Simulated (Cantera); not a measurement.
Cantera with NASA thermochemical tables; ideal gases at 1 bar, condensed phases pure. Values are per mole of reaction as written; species without (g) are pure solids or liquids, kept so even where they would boil at 1 bar. TiN: taken at fixed stoichiometry.

NH3(g) + Ti = 3 H(g) + TiN, with ΔH° = 362.3 kJ and ΔS° = 151.1 J/K at 300 K.

**Question.** How far is the shortcut ΔG° ≈ ΔH°(300 K) − T·ΔS°(300 K) from the full temperature-dependent value at 1475, 1550, 1625, 1700, 1775, 1850, 1925, 2000, 2075, 2150, 2225 K?

**Answer.** 
| T (K) | shortcut (kJ) | full (kJ) | difference (kJ) | difference in log10 K | condensed phases |
|---|---|---|---|---|---|
| 1475 | 139.4 | 97.8 | 41.6 | -1.47 | Ti(β), TiN(s) |
| 1550 | 128.1 | 82.7 | 45.3 | -1.53 | Ti(β), TiN(s) |
| 1625 | 116.7 | 67.6 | 49.2 | -1.58 | Ti(β), TiN(s) |
| 1700 | 105.4 | 52.4 | 53.0 | -1.63 | Ti(β), TiN(s) |
| 1775 | 94.1 | 37.1 | 57.0 | -1.68 | Ti(β), TiN(s) |
| 1850 | 82.7 | 21.8 | 61.0 | -1.72 | Ti(β), TiN(s) |
| 1925 | 71.4 | 6.4 | 65.0 | -1.76 | Ti(β), TiN(s) |
| 2000 | 60.1 | -8.5 | 68.6 | -1.79 | Ti(l), TiN(s) |
| 2075 | 48.7 | -23.4 | 72.1 | -1.81 | Ti(l), TiN(s) |
| 2150 | 37.4 | -38.2 | 75.6 | -1.84 | Ti(l), TiN(s) |
| 2225 | 26.1 | -53.0 | 79.1 | -1.86 | Ti(l), TiN(s) |
The shortcut ignores heat capacities and the phase changes listed.
